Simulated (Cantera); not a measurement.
**Carbon deposition, reforming and gasification: CH3OH + NH3**

Feed: 1 mol CH3OH, 0.22 mol NH3, held at 1900000 Pa.

Cantera equilibrium calculation (NASA polynomials, part measured and part estimated; ideal gas, pure solids and liquids). Candidate condensed phases: C, C6H6, C7H8, C8H18, H2O; 136 gas species. Equilibrium is a limit: real reactors are often held back by kinetics, nucleation or transport.

```tsv
T (°C)	x H2	x CO	x CH4	x H2O	x N2	x CO2	n C(graphite)
852	0.492	0.185	0.133	0.111	0.0408	0.0381	0.0452
1002	0.602	0.258	0.0525	0.0418	0.0352	0.0108	0
1152	0.648	0.280	0.0193	0.0163	0.0331	0.00309	0
1302	0.665	0.286	0.00799	0.00710	0.0324	0.00105	0
1452	0.671	0.289	0.00370	0.00358	0.0321	0.000437	0
1602	0.674	0.289	0.00182	0.00213	0.0319	0.000222	0
1752	0.675	0.290	0.000897	0.00151	0.0317	0.000139	0
```
x: gas mole fraction; n: condensed amount in mol.

At 852 °C the condensed part is C(graphite). From 1002 °C to 1752 °C nothing is condensed. The main C-bearing gas is CO throughout.
